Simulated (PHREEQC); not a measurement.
PHREEQC input (ion-association model, wateq4f.dat):

```
SOLUTION 1
  temp 25
  units mol/kgw
  pH 7 charge
  N(5) 0.038
  Cu(2) 0.019
  S(6) 0.038
  Na 0.076
END
```

Output:

```
Initial solution 1.

-----------------------------Solution composition------------------------------

	Elements           Molality       Moles

	Cu(2)             1.900e-02   1.900e-02
	N(5)              3.800e-02   3.800e-02
	Na                7.600e-02   7.600e-02
	S(6)              3.800e-02   3.800e-02

----------------------------Description of solution----------------------------

                                       pH  =   4.884      Charge balance
                                       pe  =   4.000
                        Activity of water  =   0.997
                 Ionic strength (mol/kgw)  =   1.340e-01
                       Mass of water (kg)  =   1.000e+00
                 Total alkalinity (eq/kg)  =   2.908e-14
                       Temperature (°C)  =  25.00
                  Electrical balance (eq)  =   3.922e-14
 Percent error, 100*(Cat-|An|)/(Cat+|An|)  =   0.00
                               Iterations  =   8
                                  Total H  = 1.110125e+02
                                  Total O  = 5.577225e+01

----------------------------Distribution of species----------------------------

                                               Log       Log       Log    mole V
   Species          Molality    Activity  Molality  Activity     Gamma  cm³/mol

   H+              1.606e-05   1.306e-05    -4.794    -4.884    -0.090      0.00
   OH-             1.034e-09   7.643e-10    -8.985    -9.117    -0.131     (0)
   H2O             5.551e+01   9.973e-01     1.744    -0.001     0.000     18.07
Cu(2)         1.900e-02
   Cu+2            1.138e-02   4.192e-03    -1.944    -2.378    -0.434     (0)
   CuSO4           7.587e-03   7.825e-03    -2.120    -2.107     0.013     (0)
   Cu2(OH)2+2      1.307e-05   4.482e-06    -4.884    -5.348    -0.465     (0)
   CuOH+           4.278e-06   3.201e-06    -5.369    -5.495    -0.126     (0)
   Cu(OH)2         4.950e-07   5.105e-07    -6.305    -6.292     0.013     (0)
   Cu(OH)3-        3.069e-15   2.349e-15   -14.513   -14.629    -0.116     (0)
   Cu(OH)4-2       1.043e-22   3.578e-23   -21.982   -22.446    -0.465     (0)
H(0)          2.342e-21
   H2              1.171e-21   1.208e-21   -20.931   -20.918     0.013     (0)
N(5)          3.800e-02
   NO3-            3.800e-02   2.771e-02    -1.420    -1.557    -0.137     (0)
Na            7.600e-02
   Na+             7.269e-02   5.565e-02    -1.139    -1.255    -0.116     (0)
   NaSO4-          3.309e-03   2.550e-03    -2.480    -2.593    -0.113     (0)
O(0)          0.000e+00
   O2              0.000e+00   0.000e+00   -50.560   -50.546     0.013     (0)
S(6)          3.800e-02
   SO4-2           2.709e-02   9.142e-03    -1.567    -2.039    -0.472     (0)
   CuSO4           7.587e-03   7.825e-03    -2.120    -2.107     0.013     (0)
   NaSO4-          3.309e-03   2.550e-03    -2.480    -2.593    -0.113     (0)
   HSO4-           1.535e-05   1.161e-05    -4.814    -4.935    -0.121     (0)

------------------------------Saturation indices-------------------------------

  Phase               SI** log IAP   log K(298 K,   1 atm)

  Antlerite         2.07     10.36    8.29  Cu3(OH)4SO4
  Brochantite       2.41     17.75   15.34  Cu4(OH)6SO4
  Chalcanthite     -1.78     -4.42   -2.64  CuSO4:5H2O
  Cu(OH)2          -1.25      7.39    8.64  Cu(OH)2
  Cu2(OH)3NO3      -0.90      8.34    9.24  Cu2(OH)3NO3
  CuOCuSO4         -8.56      2.97   11.53  CuO:CuSO4
  CuSO4            -7.43     -4.42    3.01  CuSO4
  H2(g)           -17.77    -20.92   -3.15  H2
  H2O(g)           -1.51     -0.00    1.51  H2O
  Langite           0.96     17.75   16.79  Cu4(OH)6SO4:H2O
  Mirabilite       -3.45     -4.56   -1.11  Na2SO4:10H2O
  O2(g)           -47.65    -50.55   -2.89  O2
  Tenorite         -0.23      7.39    7.62  CuO
  Thenardite       -4.37     -4.55   -0.18  Na2SO4

**For a gas, SI = log10(fugacity). Fugacity = pressure * phi / 1 atm.
  For ideal gases, phi = 1.
```

Precipitation was switched off in this run. The solution is supersaturated, for example in Antlerite, Brochantite, so a real one may precipitate; this is no full list. Rows of some solids may be left out of the saturation table. The pe isn't typed and stays at its default of 4, so the indices of metals, sulfur and redox gases mean little.
